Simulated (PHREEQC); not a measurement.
PHREEQC input (ion-association model, wateq4f.dat):

```
SOLUTION 1
  temp 20
  units mmol/kgw
  pH 7 charge
  Cl 6.9
  Cd 3.2
  Ca 0.25
END
```

Output:

```
Initial solution 1.

-----------------------------Solution composition------------------------------

	Elements           Molality       Moles

	Ca                2.500e-04   2.500e-04
	Cd                3.200e-03   3.200e-03
	Cl                6.900e-03   6.900e-03

----------------------------Description of solution----------------------------

                                       pH  =   6.215      Charge balance
                                       pe  =   4.000
                        Activity of water  =   1.000
                 Ionic strength (mol/kgw)  =   8.534e-03
                       Mass of water (kg)  =   1.000e+00
                 Total alkalinity (eq/kg)  =   2.846e-14
                       Temperature (°C)  =  20.00
                  Electrical balance (eq)  =   3.554e-12
 Percent error, 100*(Cat-|An|)/(Cat+|An|)  =   0.00
                               Iterations  =   4
                                  Total H  = 1.110124e+02
                                  Total O  = 5.550622e+01

----------------------------Distribution of species----------------------------

                                               Log       Log       Log    mole V
   Species          Molality    Activity  Molality  Activity     Gamma  cm³/mol

   H+              6.630e-07   6.092e-07    -6.179    -6.215    -0.037      0.00
   OH-             1.228e-08   1.114e-08    -7.911    -7.953    -0.042     (0)
   H2O             5.551e+01   9.998e-01     1.744    -0.000     0.000     18.05
Ca            2.500e-04
   Ca+2            2.500e-04   1.726e-04    -3.602    -3.763    -0.161     (0)
   CaOH+           5.149e-11   4.701e-11   -10.288   -10.328    -0.040     (0)
Cd            3.200e-03
   Cd+2            2.301e-03   1.570e-03    -2.638    -2.804    -0.166     (0)
   CdCl+           8.808e-04   8.006e-04    -3.055    -3.097    -0.041     (0)
   CdCl2           1.775e-05   1.779e-05    -4.751    -4.750     0.001     (0)
   CdOHCl          4.860e-07   4.870e-07    -6.313    -6.313     0.001     (0)
   CdOH+           1.617e-07   1.470e-07    -6.791    -6.833    -0.041     (0)
   CdCl3-          6.210e-08   5.644e-08    -7.207    -7.248    -0.041     (0)
   Cd2OH+3         2.845e-09   1.205e-09    -8.546    -8.919    -0.373     (0)
   Cd(OH)2         1.886e-11   1.889e-11   -10.725   -10.724     0.001     (0)
   Cd(OH)3-        3.828e-18   3.479e-18   -17.417   -17.459    -0.041     (0)
   Cd(OH)4-2       7.456e-26   5.089e-26   -25.127   -25.293    -0.166     (0)
Cl            6.900e-03
   Cl-             5.983e-03   5.430e-03    -2.223    -2.265    -0.042     (0)
   CdCl+           8.808e-04   8.006e-04    -3.055    -3.097    -0.041     (0)
   CdCl2           1.775e-05   1.779e-05    -4.751    -4.750     0.001     (0)
   CdOHCl          4.860e-07   4.870e-07    -6.313    -6.313     0.001     (0)
   CdCl3-          6.210e-08   5.644e-08    -7.207    -7.248    -0.041     (0)
H(0)          5.517e-24
   H2              2.759e-24   2.764e-24   -23.559   -23.558     0.001     (0)
O(0)          0.000e+00
   O2              0.000e+00   0.000e+00   -46.905   -46.904     0.001     (0)

------------------------------Saturation indices-------------------------------

  Phase               SI** log IAP   log K(293 K,   1 atm)

  Cd(gamma)       -24.62    -10.80   13.82  Cd
  Cd(OH)2          -4.02      9.63   13.65  Cd(OH)2
  Cd(OH)2(a)       -4.36      9.63   13.99  Cd(OH)2
  CdCl2            -6.71     -7.33   -0.62  CdCl2
  CdCl2:2.5H2O     -5.37     -7.33   -1.96  CdCl2:2.5H2O
  CdCl2:H2O        -5.65     -7.33   -1.69  CdCl2:H2O
  CdMetal         -24.52    -10.80   13.72  Cd
  CdOHCl           -2.47      1.15    3.61  CdOHCl
  H2(g)           -20.43    -23.56   -3.13  H2
  H2O(g)           -1.64     -0.00    1.64  H2O
  Monteponite      -4.45      9.63   14.08  CdO
  O2(g)           -44.05    -46.90   -2.85  O2
  Portlandite     -14.52      8.67   23.19  Ca(OH)2

**For a gas, SI = log10(fugacity). Fugacity = pressure * phi / 1 atm.
  For ideal gases, phi = 1.
```

This is a speciation only: nothing precipitates in the calculation. Complexes and solids missing from the database can't appear. Rows of some solids may be left out of the saturation table. The pe isn't typed and stays at its default of 4, so the indices of metals, sulfur and redox gases mean little.
